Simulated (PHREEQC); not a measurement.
Part of a PHREEQC output (Pitzer model, pitzer.dat) (species under 1e-09 mol/kgw left out):

```
Initial solution 1.

-----------------------------Solution composition------------------------------

	Elements           Molality       Moles

	Cl                4.000e+00   4.000e+00
	Mg                2.074e+00   2.074e+00
	S(6)              6.640e-01   6.640e-01

----------------------------Description of solution----------------------------

                                       pH  =  -0.446      Charge balance
                                       pe  =   4.000
    Specific Conductance (µS/cm,  85°C)  = 427471
                        Density (g/cm³)  =   1.14310
                               Volume (L)  =   1.09981
                        Activity of water  =   0.815
                 Ionic strength (mol/kgw)  =   7.032e+00
                       Mass of water (kg)  =   1.000e+00
                 Total alkalinity (eq/kg)  =  -1.180e+00
                       Temperature (°C)  =  85.00
                  Electrical balance (eq)  =   1.338e-09
 Percent error, 100*(Cat-|An|)/(Cat+|An|)  =   0.00
                               Iterations  =  23
                         Gamma iterations  =   6
                      Osmotic coefficient  =   1.52977
                         Density of water  =   0.96861
                                  Total H  = 1.121924e+02
                                  Total O  = 5.816222e+01

----------------------------Distribution of species----------------------------

                                                    MacInnes  MacInnes
                                MacInnes       Log       Log       Log    mole V
   Species          Molality    Activity  Molality  Activity     Gamma  cm³/mol

   H+              6.628e-01   2.793e+00    -0.179     0.446     0.625      0.00
   H2O             5.551e+01   8.155e-01     1.744    -0.089     0.000     18.60
Cl            4.000e+00
   Cl-             4.000e+00   2.541e+00     0.602     0.405    -0.197     20.33
Mg            2.074e+00
   Mg+2            2.074e+00   3.579e+00     0.317     0.554     0.237    -19.65
S(6)          6.640e-01
   HSO4-           5.172e-01   5.950e-01    -0.286    -0.225     0.061     44.34
   SO4-2           1.468e-01   3.649e-04    -0.833    -3.438    -2.604     26.60

------------------------------Saturation indices-------------------------------

  Phase               SI** log IAP   log K(358 K,   1 atm)

  Bischofite       -3.03      0.83    3.86  MgCl2:6H2O
  Brucite         -15.22    -25.50  -10.28  Mg(OH)2
  Epsomite         -1.95     -3.50   -1.56  MgSO4:7H2O
  H2O(g)           -0.34     -0.09    0.25  H2O
  Hexahydrite      -1.68     -3.42   -1.74  MgSO4:6H2O
  Kieserite        -1.33     -2.97   -1.64  MgSO4:H2O
  Leonhardite      -2.35     -3.24   -0.89  MgSO4:4H2O
  MgCl2_2H2O       -9.21      1.19   10.40  MgCl2:2H2O
  MgCl2_4H2O       -4.76      1.01    5.77  MgCl2:4H2O
  Pentahydrite     -2.04     -3.33   -1.28  MgSO4:5H2O

**For a gas, SI = log10(fugacity). Fugacity = pressure * phi / 1 atm.
  For ideal gases, phi = 1.
```

What share of the S does its main species hold, and what mean charge does dissolved S carry?

HSO4- holds 78 % of the S; over all its species the charge per S is -1.22.

Precipitation was switched off in this run. Species that the database lacks are ignored. In brines, pH and single-ion activities rest on the MacInnes convention. Constants without temperature data keep their 25 °C values here. Rows of some solids may be left out of the saturation table. The pe isn't typed and stays at its default of 4, so the indices of metals, sulfur and redox gases mean little. Solids whose constants lack an enthalpy keep their 25 °C log K in the table.
